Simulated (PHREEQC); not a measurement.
0.41 mol of Quartz (SiO2) reacts with 1 kg of water at 25 °C by the database's rate law, with 45 m² per mol, salt factor 1. O2 is buffered at 0.21 atm. CO2 is held at log p = -0.5 (atm). Nothing may precipitate in this run.

Base run: PHREEQC, ion-association model, phreeqc.dat. Each further column changes one thing. The table gives dissolved Si (mol/kgw).

| time (s) | base | surface area ten times larger | temperature from 25 to 40 °C |
|---|---|---|---|
| 625000 | 2.34e-7 | 2.32e-6 | 1.33e-6 |
| 1880000 | 7.00e-7 | … | 3.95e-6 |
| 2500000 | 9.32e-7 | 8.96e-6 | 5.25e-6 |
| 3120000 | 1.16e-6 | 1.11e-5 | 6.53e-6 |
| 4380000 | 1.63e-6 | 1.52e-5 | 9.08e-6 |
| 5620000 | 2.09e-6 | … | 1.16e-5 |
| 6250000 | 2.32e-6 | … | 1.28e-5 |
| 6880000 | 2.54e-6 | … | 1.40e-5 |
| 8120000 | 3.00e-6 | … | 1.65e-5 |
| 9380000 | 3.45e-6 | 2.98e-5 | 1.89e-5 |
| 1.00e7 | 3.68e-6 | 3.15e-5 | 2.00e-5 |

Task: Complete the blanks.

Result: 
- 1880000, surface area ten times larger: 6.79e-6
- 5620000, surface area ten times larger: 1.91e-5
- 6250000, surface area ten times larger: 2.10e-5
- 6880000, surface area ten times larger: 2.28e-5
- 8120000, surface area ten times larger: 2.64e-5

 Constants without temperature data keep their 25 °C values here.
